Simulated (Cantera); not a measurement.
**Reactions in the system N-O-Ti**

Source: NASA polynomial tables (part measured, part estimated), evaluated in Cantera. Values are per mole of reaction as written; species without (g) are pure solids or liquids, kept so even where they would boil at 1 bar. TiO: taken at fixed stoichiometry.

N₂(g) + 4 TiO = 2 NO₂(g) + 4 Ti

```tsv
T (K)	ΔH° (kJ)	ΔS° (J/K)	ΔG° (kJ)	log10 K	condensed phases
1075	2218.0	239.7	1960.4	-95.25	TiO(s), Ti(α)
1125	2217.4	239.1	1948.4	-90.46	TiO(s), Ti(α)
1175	2231.5	251.3	1936.2	-86.07	TiO(s), Ti(β)
1225	2228.4	248.7	1923.7	-82.03	TiO(s), Ti(β)
1275	2208.6	233.0	1911.4	-78.31	TiO(s), Ti(β)
1325	2205.4	230.6	1899.8	-74.90	TiO(s), Ti(β)
1375	2202.2	228.3	1888.4	-71.74	TiO(s), Ti(β)
1425	2199.1	226.0	1877.0	-68.80	TiO(s), Ti(β)
1475	2195.9	223.8	1865.8	-66.07	TiO(s), Ti(β)
1525	2192.7	221.7	1854.6	-63.52	TiO(s), Ti(β)
```
